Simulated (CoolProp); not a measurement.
A single-stage vapour-compression cycle with the fluid: evaporating at 258.15 K (dew point), condensing at 290.15 K (bubble point), superheat 8 K, subcooling 5 K, compressor efficiency 0.6, no pressure losses. The same conditions are run with several fluids, on thermodynamics alone (safety and materials aside).

Values from CoolProp's reference Helmholtz-energy equation of state of each fluid (ammonia: Gao 2020; R236FA: Pan 2012; R125: Lemmon 2005; propylene: Lemmon 2013; nitrous oxide: Lemmon 2006; CHF3 (R23): Penoncello 2003).

### Question
Rank ammonia, R236FA, R125, propylene, nitrous oxide, CHF3 (R23) by cooling COP, highest first.

### Answer
R236FA (4.40), propylene (4.30), ammonia (4.24), R125 (4.15), nitrous oxide (3.63), CHF3 (R23) (3.45)

```tsv
fluid	pressure ratio	discharge temperature (K)	refrigerating effect (kJ/kg)	volumetric capacity (kJ/m³)
ammonia	3.29	397.1	1210	2290
R236FA	3.71	308.7	140	551
R125	2.74	310.7	117	2850
propylene	2.59	324.9	346	2590
nitrous oxide	2.27	343.8	218	11200
CHF3 (R23)	2.38	329.3	129	8490
```
